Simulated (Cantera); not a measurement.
Cantera with NASA thermochemical tables; ideal gases at 1 bar, condensed phases pure. Values are per mole of reaction as written; species without (g) are pure solids or liquids, kept so even where they would boil at 1 bar.

Hg(g) + N₂O(g) ⇌ HgO + N₂(g), with ΔH° = -233.7 kJ and ΔS° = -133.0 J/K at 300 K.

Problem. How far is the shortcut ΔG° ≈ ΔH°(300 K) − T·ΔS°(300 K) from the full temperature-dependent value at 850, 875, 900, 925, 950, 975 K?

Solution. 
| T (K) | shortcut (kJ) | full (kJ) | difference (kJ) | difference in log10 K |
|---|---|---|---|---|
| 850 | -120.7 | -125.5 | 4.8 | -0.30 |
| 875 | -117.4 | -122.5 | 5.2 | -0.31 |
| 900 | -114.0 | -119.6 | 5.6 | -0.32 |
| 925 | -110.7 | -116.7 | 6.0 | -0.34 |
| 950 | -107.4 | -113.8 | 6.4 | -0.35 |
| 975 | -104.1 | -110.9 | 6.8 | -0.37 |
The shortcut ignores the heat-capacity change of the reaction.
